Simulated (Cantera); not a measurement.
Cantera run, input and output.

```python
import numpy as np
import cantera as ct

gas = ct.Solution("gri30.yaml")
gas.TPX = 1975, 500000, {'CH4': 1, 'CO2': 3.2, 'H2': 0.13, 'N2': 0.007}
inlet = ct.Reservoir(gas, clone=True)

reactor = ct.IdealGasConstPressureReactor(gas, energy="off", clone=False)
exhaust = ct.Reservoir(gas, clone=True)
tau = [0.32, 0.22, 0.16, 0.11, 0.077, 0.054, 0.038, 0.027, 0.019, 0.013, 0.0093][0]
for a, b in ((inlet, reactor), (reactor, exhaust)):
    ct.MassFlowController(a, b, mdot=lambda t: reactor.mass / tau)
net = ct.ReactorNet([reactor])
show = ['CH4', 'CO2', 'H2', 'CH2', 'C2H6', 'O', 'OH']

rows = []
print(f"{'tau/s':>10s}{'T/K':>9s}" + "".join(f"{s:>11s}" for s in show))
for tau in [0.32, 0.22, 0.16, 0.11, 0.077, 0.054, 0.038, 0.027, 0.019, 0.013, 0.0093]:
    net.initial_time = 0.0
    net.advance(30 * tau)
    before = gas.X
    net.advance(40 * tau)
    drift = np.max(np.abs(gas.X - before) / (gas.X + 1e-9))
    rows.append([gas.T, *gas[show].X, drift])
    print(f"{tau:10.3e}{gas.T:9.1f}" + "".join(f"{x:11.3e}" for x in gas[show].X))
```

Result:

```
     tau/s      T/K        CH4        CO2         H2        CH2       C2H6          O         OH
 3.200e-01   1975.0  1.211e-03  1.562e-01  1.406e-01  6.804e-08  9.699e-08  3.313e-08  2.901e-05
 2.200e-01   1975.0  1.659e-03  1.573e-01  1.398e-01  9.516e-08  1.829e-07  3.302e-08  2.912e-05
 1.600e-01   1975.0  2.140e-03  1.586e-01  1.388e-01  1.256e-07  3.064e-07  3.284e-08  2.926e-05
 1.100e-01   1975.0  2.843e-03  1.607e-01  1.372e-01  1.726e-07  5.465e-07  3.249e-08  2.951e-05
 7.700e-02   1975.0  3.666e-03  1.635e-01  1.352e-01  2.313e-07  9.211e-07  3.192e-08  2.984e-05
 5.400e-02   1975.0  4.644e-03  1.674e-01  1.325e-01  3.067e-07  1.506e-06  3.106e-08  3.030e-05
 3.800e-02   1975.0  5.780e-03  1.726e-01  1.292e-01  4.018e-07  2.388e-06  2.988e-08  3.091e-05
 2.700e-02   1975.0  7.051e-03  1.792e-01  1.252e-01  5.177e-07  3.655e-06  2.843e-08  3.166e-05
 1.900e-02   1975.0  8.536e-03  1.879e-01  1.203e-01  6.651e-07  5.545e-06  2.671e-08  3.261e-05
 1.300e-02   1975.0  1.036e-02  1.999e-01  1.142e-01  8.610e-07  8.519e-06  2.472e-08  3.382e-05
 9.300e-03   1975.0  1.219e-02  2.130e-01  1.084e-01  1.069e-06  1.227e-05  2.295e-08  3.501e-05
```

Model: GRI-Mech 3.0 (53 species, 325 reactions), integrated in Cantera.
